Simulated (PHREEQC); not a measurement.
Part of a PHREEQC output (ion-association model, phreeqc.dat) (species under 1e-09 mol/kgw left out):

```
Initial solution 1.

-----------------------------Solution composition------------------------------

	Elements           Molality       Moles

	Cl                3.000e-03   3.000e-03
	Cu(2)             8.100e-05   8.100e-05
	Fe(3)             1.080e-03   1.080e-03
	K                 2.900e-03   2.900e-03
	N(5)              2.900e-03   2.900e-03
	S(6)              1.701e-03   1.701e-03

----------------------------Description of solution----------------------------

                                       pH  =   2.543      Charge balance
                                       pe  =   4.000
    Specific Conductance (µS/cm,  25°C)  = 1765
                        Density (g/cm³)  =   0.99749
                               Volume (L)  =   1.00315
                        Activity of water  =   1.000
                 Ionic strength (mol/kgw)  =   9.703e-03
                       Mass of water (kg)  =   1.000e+00
                 Total alkalinity (eq/kg)  =  -5.160e-03
                       Temperature (°C)  =  25.00
                  Electrical balance (eq)  =   3.621e-14
 Percent error, 100*(Cat-|An|)/(Cat+|An|)  =   0.00
                               Iterations  =  10
                                  Total H  = 1.110161e+02
                                  Total O  = 5.552204e+01

----------------------------Distribution of species----------------------------

                                               Log       Log       Log    mole V
   Species          Molality    Activity  Molality  Activity     Gamma  cm³/mol

   H+              3.131e-03   2.862e-03    -2.504    -2.543    -0.039      0.00
   H2O             5.551e+01   9.998e-01     1.744    -0.000     0.000     18.07
Cl            3.000e-03
   Cl-             2.990e-03   2.697e-03    -2.524    -2.569    -0.045     18.14
   FeCl+2          9.647e-06   6.477e-06    -5.016    -5.189    -0.173     (0)
   CuCl+           4.061e-07   3.666e-07    -6.391    -6.436    -0.044      0.70
   FeCl2+          8.620e-08   7.803e-08    -7.065    -7.108    -0.043     (0)
Cu(2)         8.100e-05
   Cu+2            7.441e-05   5.050e-05    -4.128    -4.297    -0.168    -26.41
   CuSO4           6.188e-06   6.202e-06    -5.208    -5.207     0.001     13.09
   CuCl+           4.061e-07   3.666e-07    -6.391    -6.436    -0.044      0.70
Fe(3)         1.080e-03
   FeSO4+          5.795e-04   5.245e-04    -3.237    -3.280    -0.043     (0)
   FeOH+2          2.671e-04   1.794e-04    -3.573    -3.746    -0.173     (0)
   Fe+3            1.781e-04   7.953e-05    -3.749    -4.099    -0.350     (0)
   Fe(OH)2+        2.289e-05   2.075e-05    -4.640    -4.683    -0.043     (0)
   FeCl+2          9.647e-06   6.477e-06    -5.016    -5.189    -0.173     (0)
   Fe(SO4)2-       7.643e-06   6.902e-06    -5.117    -5.161    -0.044     (0)
   FeHSO4+2        6.043e-06   4.020e-06    -5.219    -5.396    -0.177     (0)
   Fe2(OH)2+4      4.421e-06   8.659e-07    -5.355    -6.063    -0.708     (0)
   FeCl2+          8.620e-08   7.803e-08    -7.065    -7.108    -0.043     (0)
   Fe3(OH)4+5      4.793e-08   3.753e-09    -7.319    -8.426    -1.106     (0)
K             2.900e-03
   K+              2.888e-03   2.604e-03    -2.539    -2.584    -0.045      9.07
   KSO4-           1.214e-05   1.100e-05    -4.916    -4.958    -0.043     34.17
N(5)          2.900e-03
   NO3-            2.900e-03   2.610e-03    -2.538    -2.583    -0.046     29.55
S(6)          1.701e-03
   SO4-2           8.966e-04   6.015e-04    -3.047    -3.221    -0.173     14.76
   FeSO4+          5.795e-04   5.245e-04    -3.237    -3.280    -0.043     (0)
   HSO4-           1.853e-04   1.674e-04    -3.732    -3.776    -0.044     40.34
   KSO4-           1.214e-05   1.100e-05    -4.916    -4.958    -0.043     34.17
   Fe(SO4)2-       7.643e-06   6.902e-06    -5.117    -5.161    -0.044     (0)
   CuSO4           6.188e-06   6.202e-06    -5.208    -5.207     0.001     13.09
   FeHSO4+2        6.043e-06   4.020e-06    -5.219    -5.396    -0.177     (0)

------------------------------Saturation indices-------------------------------

  Phase               SI** log IAP   log K(298 K,   1 atm)

  Fe(OH)3(a)       -1.36      3.53    4.89  Fe(OH)3
  Goethite          4.53      3.53   -1.00  FeOOH
  H2(g)           -13.14    -16.24   -3.10  H2
  H2O(g)           -1.50     -0.00    1.50  H2O
  Hematite         11.07      7.06   -4.01  Fe2O3
  Jarosite-K        3.14     -6.07   -9.21  KFe3(SO4)2(OH)6
  O2(g)           -57.01    -59.91   -2.89  O2
  Sylvite          -6.05     -5.15    0.90  KCl

**For a gas, SI = log10(fugacity). Fugacity = pressure * phi / 1 atm.
  For ideal gases, phi = 1.
```

Q: What share of the Fe does its main species hold, and what mean charge does dissolved Fe carry?

A: FeSO4+ holds 54 % of the Fe; over all its species the charge per Fe is 1.59.

Precipitation was switched off in this run. Examples of supersaturated solids here: Jarosite-K, Hematite (slow to form). Others may be too. Complexes and solids missing from the database can't appear. Rows of some solids may be left out of the saturation table. The pe isn't typed and stays at its default of 4, so the indices of metals, sulfur and redox gases mean little. The printed conductance leaves out ions that have no diffusion coefficient in the database.
